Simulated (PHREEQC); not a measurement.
PHREEQC input (ion-association model, wateq4f.dat):

```
SOLUTION 1
  temp 20
  units mol/kgw
  pH 7 charge
  F 0.19189
  Cs 0.00015
  Si 0.00029
END
```

Output (species under 1e-12 mol/kgw left out):

```
Initial solution 1.

-----------------------------Solution composition------------------------------

	Elements           Molality       Moles

	Cs                1.500e-04   1.500e-04
	F                 1.919e-01   1.919e-01
	Si                2.900e-04   2.900e-04

----------------------------Description of solution----------------------------

                                       pH  =   1.972      Charge balance
                                       pe  =   4.000
                        Activity of water  =   0.997
                 Ionic strength (mol/kgw)  =   1.218e-02
                       Mass of water (kg)  =   1.000e+00
                 Total alkalinity (eq/kg)  =  -1.917e-01
                       Temperature (°C)  =  20.00
                  Electrical balance (eq)  =  -4.520e-13
 Percent error, 100*(Cat-|An|)/(Cat+|An|)  =  -0.00
                               Iterations  =  17
                                  Total H  = 1.112030e+02
                                  Total O  = 5.550622e+01

----------------------------Distribution of species----------------------------

                                               Log       Log       Log    mole V
   Species          Molality    Activity  Molality  Activity     Gamma  cm³/mol

   H+              1.174e-02   1.065e-02    -1.930    -1.972    -0.042      0.00
   H2O             5.551e+01   9.972e-01     1.744    -0.001     0.000     18.05
Cs            1.500e-04
   Cs+             1.500e-04   1.342e-04    -3.824    -3.872    -0.048     (0)
F             1.919e-01
   HF              1.058e-01   1.061e-01    -0.976    -0.974     0.001     (0)
   H2F2            3.494e-02   3.504e-02    -1.457    -1.455     0.001     (0)
   F-              8.134e-03   7.257e-03    -2.090    -2.139    -0.050     (0)
   HF2-            3.175e-03   2.833e-03    -2.498    -2.548    -0.050     (0)
   SiF6-2          2.900e-04   1.876e-04    -3.538    -3.727    -0.189     (0)
Si            2.900e-04
   SiF6-2          2.900e-04   1.876e-04    -3.538    -3.727    -0.189     (0)

------------------------------Saturation indices-------------------------------

  Phase               SI** log IAP   log K(293 K,   1 atm)

  Chalcedony       -9.78    -13.39   -3.61  SiO2
  Cristobalite     -9.73    -13.39   -3.66  SiO2
  H2(g)           -11.94    -15.07   -3.13  H2
  H2O(g)           -1.64     -0.00    1.64  H2O
  O2(g)           -61.02    -63.88   -2.85  O2
  Quartz           -9.33    -13.39   -4.06  SiO2
  Silicagel       -10.31    -13.39   -3.07  SiO2
  SiO2(a)         -10.63    -13.39   -2.75  SiO2

**For a gas, SI = log10(fugacity). Fugacity = pressure * phi / 1 atm.
  For ideal gases, phi = 1.
```

This is a speciation only: nothing precipitates in the calculation. wateq4f.dat counts part of the HF as a dimer, H2F2, which phreeqc.dat doesn't know; its constant is uncertain. SiF6-2 is the database's only silicon fluoride. Rows of some solids may be left out of the saturation table. The pe isn't typed and stays at its default of 4, so the indices of metals, sulfur and redox gases mean little.
